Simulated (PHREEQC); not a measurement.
PHREEQC input (ion-association model, phreeqc.dat):

```
SOLUTION 1
  temp 25
  units mol/kgw
  pH 7 charge
  Cl 0.0053328
  Li 0.001
  Pb 1.64e-05
  Br 0.11
  K 0.1143
END
```

Output (species under 1e-08 mol/kgw left out):

```
Initial solution 1.

-----------------------------Solution composition------------------------------

	Elements           Molality       Moles

	Br                1.100e-01   1.100e-01
	Cl                5.333e-03   5.333e-03
	K                 1.143e-01   1.143e-01
	Li                1.000e-03   1.000e-03
	Pb                1.640e-05   1.640e-05

----------------------------Description of solution----------------------------

                                       pH  =   6.666      Charge balance
                                       pe  =   4.000
    Specific Conductance (µS/cm,  25°C)  = 14159
                        Density (g/cm³)  =   1.00656
                               Volume (L)  =   1.00685
                        Activity of water  =   0.996
                 Ionic strength (mol/kgw)  =   1.153e-01
                       Mass of water (kg)  =   1.000e+00
                 Total alkalinity (eq/kg)  =  -1.725e-17
                       Temperature (°C)  =  25.00
                  Electrical balance (eq)  =  -2.989e-13
 Percent error, 100*(Cat-|An|)/(Cat+|An|)  =  -0.00
                               Iterations  =   4
                                  Total H  = 1.110124e+02
                                  Total O  = 5.550622e+01

----------------------------Distribution of species----------------------------

                                               Log       Log       Log    mole V
   Species          Molality    Activity  Molality  Activity     Gamma  cm³/mol

   H+              2.634e-07   2.159e-07    -6.579    -6.666    -0.086      0.00
   OH-             6.222e-08   4.670e-08    -7.206    -7.331    -0.125     -3.69
   H2O             5.551e+01   9.961e-01     1.744    -0.002     0.000     18.07
Br            1.100e-01
   Br-             1.100e-01   8.158e-02    -0.959    -1.088    -0.130     24.84
   PbBr+           1.071e-05   8.282e-06    -4.970    -5.082    -0.112     (0)
   PbBr2           3.077e-07   3.160e-07    -6.512    -6.500     0.012     (0)
Cl            5.333e-03
   Cl-             5.332e-03   4.033e-03    -2.273    -2.394    -0.121     18.36
   PbCl+           3.580e-07   2.768e-07    -6.446    -6.558    -0.112      8.11
K             1.143e-01
   K+              1.143e-01   8.614e-02    -0.942    -1.065    -0.123      9.26
Li            1.000e-03
   Li+             1.000e-03   7.875e-04    -3.000    -3.104    -0.104     -1.12
Pb            1.640e-05
   PbBr+           1.071e-05   8.282e-06    -4.970    -5.082    -0.112     (0)
   Pb+2            4.821e-06   1.724e-06    -5.317    -5.763    -0.447    -14.80
   PbCl+           3.580e-07   2.768e-07    -6.446    -6.558    -0.112      8.11
   PbBr2           3.077e-07   3.160e-07    -6.512    -6.500     0.012     (0)
   PbOH+           2.006e-07   1.551e-07    -6.698    -6.809    -0.112     (0)

------------------------------Saturation indices-------------------------------

  Phase               SI** log IAP   log K(298 K,   1 atm)

  H2(g)           -21.38    -24.48   -3.10  H2
  H2O(g)           -1.50     -0.00    1.50  H2O
  O2(g)           -40.53    -43.42   -2.89  O2
  Pb(OH)2          -0.59      7.56    8.15  Pb(OH)2
  Sylvite          -4.36     -3.46    0.90  KCl

**For a gas, SI = log10(fugacity). Fugacity = pressure * phi / 1 atm.
  For ideal gases, phi = 1.
```

This is a speciation only: nothing precipitates in the calculation. Rows of some solids may be left out of the saturation table. The pe isn't typed and stays at its default of 4, so the indices of metals, sulfur and redox gases mean little.
